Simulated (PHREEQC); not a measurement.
Make-up at 20 °C: 0.115 mol HF, 0.009 mol NH4F, 0.125 mol H2SiF6 and 0.00095 mol H3PO4 per kg of water. Closed to the air; pH follows from the charge balance.

All values are PHREEQC results (ion-association model, phreeqc.dat), not measurements.

Question: Give the saturation index SI = log(IAP/K) of Quartz (SiO2), Chalcedony (SiO2), before anything precipitates. Which could form?

Answer: Quartz -5.24; Chalcedony -5.69. All of them are undersaturated. (pH 0.73.)

SiF6-2 is the database's only silicon fluoride.

A positive SI says that a solid can form, not how fast.
